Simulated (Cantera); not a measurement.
Input (Python, Cantera):

```python
import numpy as np
import cantera as ct

gas = ct.Solution("gri30.yaml")
gas.TPX = 948, 1000000, {'C2H4': 0.015, 'O2': 0.002, 'N2': 1}
reactor = ct.IdealGasConstPressureReactor(gas, energy="off", clone=False)
net = ct.ReactorNet([reactor])
net.rtol, net.atol = 1e-08, 1e-18
show = ['C2H4', 'O2', 'NO', 'CH2O', 'O', 'HCO', 'N2O']
times = np.geomspace(0.0002, 100, 9)

steps = ct.SolutionArray(gas, extra=["t"])
rows = []
print(f"{'t/s':>10s}{'T/K':>9s}{'P/Pa':>11s}" + "".join(f"{s:>11s}" for s in show))
for t in times:
    while net.time < t:
        t_next = net.step()
        steps.append(gas.state, t=t_next)
    rows.append([np.interp(t, steps.t, y) for y in (steps.T, steps.P, *steps(*show).X.T)])
    print(f"{t:10.3e}{rows[-1][0]:9.1f}{rows[-1][1]:11.4g}" + "".join(f"{x:11.3e}" for x in rows[-1][2:]))
rate = np.gradient(steps.T, steps.t)
print("integrator steps:", len(steps.t))
if steps.T.max() > steps.T[0] + 200:
    print(f"time of steepest temperature rise: {steps.t[rate.argmax()]:.4e} s")
gas.TPX = 948, 1000000, {'C2H4': 0.015, 'O2': 0.002, 'N2': 1}
gas.equilibrate("TP")
print(f"equilibrium (TP): T = {gas.T:.1f} K  " + "  ".join(f"{s} {gas[s].X[0]:.3e}" for s in show))
```

It prints:

```
       t/s      T/K       P/Pa       C2H4         O2         NO       CH2O          O        HCO        N2O
 2.000e-04    948.0      1e+06  1.475e-02  1.967e-03  2.007e-30  1.082e-16  7.176e-20  1.834e-19  2.751e-20
 1.031e-03    948.0      1e+06  1.475e-02  1.967e-03  1.337e-29  6.879e-16  9.260e-20  2.367e-19  1.428e-19
 5.318e-03    948.0      1e+06  1.475e-02  1.967e-03  8.822e-29  4.250e-15  1.049e-19  2.677e-19  7.644e-19
 2.742e-02    948.0      1e+06  1.475e-02  1.967e-03  7.256e-28  2.645e-14  1.422e-19  3.601e-19  4.744e-18
 1.414e-01    948.0      1e+06  1.475e-02  1.967e-03  1.378e-26  2.858e-13  4.781e-19  1.192e-18  5.564e-17
 7.293e-01    948.0      1e+06  1.475e-02  1.967e-03  3.609e-24  5.340e-11  5.372e-17  1.332e-16  1.113e-14
 3.761e+00    948.0      1e+06  1.259e-02  1.483e-10  3.843e-14  2.949e-04  1.110e-17  7.754e-12  4.352e-10
 1.939e+01    948.0      1e+06  1.245e-02  2.672e-19  1.803e-15  9.106e-05  2.092e-19  2.236e-12  4.069e-10
 1.000e+02    948.0      1e+06  1.203e-02  1.524e-19  4.055e-15  7.237e-07  1.489e-19  9.172e-14  2.886e-10
integrator steps: 2147
equilibrium (TP): T = 948.0 K  C2H4 3.522e-03  O2 1.744e-36  NO 5.519e-23  CH2O 4.038e-12  O 1.249e-29  HCO 4.361e-15  N2O 1.688e-26
```

Detailed kinetics in Cantera: GRI-Mech 3.0 (53 species, 325 reactions). GRI-Mech 3.0 was tuned for natural gas; its chemistry of ethylene as a main component is partial and can be far from experiment. GRI-Mech 3.0 stops at C3 and has no aromatics, soot or wall deposition, so with more carbon than oxygen in the feed, carbon stays in small species such as C2H2 where larger ones or solid carbon would form. Below about 1000 K GRI-Mech 3.0 lacks low-temperature oxidation paths.
